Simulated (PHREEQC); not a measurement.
Part of a PHREEQC output (ion-association model, wateq4f.dat) (species under 1e-09 mol/kgw left out):

```
Initial solution 1.

-----------------------------Solution composition------------------------------

	Elements           Molality       Moles

	C(4)              1.100e-03   1.100e-03
	Na                1.920e-02   1.920e-02
	P                 1.700e-02   1.700e-02

----------------------------Description of solution----------------------------

                                       pH  =   5.992      Charge balance
                                       pe  =   4.000
                        Activity of water  =   0.999
                 Ionic strength (mol/kgw)  =   2.093e-02
                       Mass of water (kg)  =   1.000e+00
                 Total alkalinity (eq/kg)  =   2.200e-03
                       Total CO2 (mol/kg)  =   1.100e-03
                       Temperature (°C)  =  65.00
                  Electrical balance (eq)  =  -1.757e-12
 Percent error, 100*(Cat-|An|)/(Cat+|An|)  =  -0.00
                               Iterations  =   7
                                  Total H  = 1.110450e+02
                                  Total O  = 5.557682e+01

----------------------------Distribution of species----------------------------

                                               Log       Log       Log    mole V
   Species          Molality    Activity  Molality  Activity     Gamma  cm³/mol

   H+              1.157e-06   1.018e-06    -5.937    -5.992    -0.056      0.00
   OH-             1.382e-07   1.181e-07    -6.859    -6.928    -0.068     (0)
   H2O             5.551e+01   9.994e-01     1.744    -0.000     0.000     18.37
C(4)          1.100e-03
   CO2             6.964e-04   6.998e-04    -3.157    -3.155     0.002     (0)
   HCO3-           4.003e-04   3.460e-04    -3.398    -3.461    -0.063     (0)
   NaHCO3          3.192e-06   3.208e-06    -5.496    -5.494     0.002     (0)
   NaCO3-          5.248e-08   4.537e-08    -7.280    -7.343    -0.063     (0)
   CO3-2           4.468e-08   2.495e-08    -7.350    -7.603    -0.253     (0)
Na            1.920e-02
   Na+             1.916e-02   1.649e-02    -1.718    -1.783    -0.065     (0)
   NaHPO4-         3.630e-05   3.138e-05    -4.440    -4.503    -0.063     (0)
   NaHCO3          3.192e-06   3.208e-06    -5.496    -5.494     0.002     (0)
   NaCO3-          5.248e-08   4.537e-08    -7.280    -7.343    -0.063     (0)
P             1.700e-02
   H2PO4-          1.520e-02   1.314e-02    -1.818    -1.882    -0.063     (0)
   HPO4-2          1.764e-03   9.761e-04    -2.753    -3.010    -0.257     (0)
   NaHPO4-         3.630e-05   3.138e-05    -4.440    -4.503    -0.063     (0)
   H3PO4           2.984e-06   2.999e-06    -5.525    -5.523     0.002     (0)
   PO4-3           3.311e-09   8.745e-10    -8.480    -9.058    -0.578     (0)

------------------------------Saturation indices-------------------------------

  Phase               SI** log IAP   log K(338 K,   1 atm)

  CO2(g)           -1.34     -3.16   -1.82  CO2
  H2(g)           -19.98    -23.29   -3.30  H2
  H2O(g)           -0.60     -0.00    0.60  H2O
  Nahcolite        -5.02     -5.24   -0.23  NaHCO3
  Natron          -11.23    -11.17    0.05  Na2CO3:10H2O
  O2(g)           -31.35    -34.42   -3.08  O2
  Thermonatrite   -11.05    -11.17   -0.12  Na2CO3:H2O
  Trona           -14.06    -16.41   -2.36  NaHCO3:Na2CO3:2H2O

**For a gas, SI = log10(fugacity). Fugacity = pressure * phi / 1 atm.
  For ideal gases, phi = 1.
```

### Question
What share of the C does its main species hold, and what mean charge does dissolved C carry?

### Answer
CO2 holds 63 % of the C; over all its species the charge per C is -0.36.

No solid was allowed to form. Complexes and solids missing from the database can't appear. H3PO4, which wateq4f.dat lacks, is added to it with the constant of phreeqc.dat. Constants without temperature data keep their 25 °C values here. Rows of some solids may be left out of the saturation table. The pe isn't typed and stays at its default of 4, so the indices of metals, sulfur and redox gases mean little. Solids whose constants lack an enthalpy keep their 25 °C log K in the table.
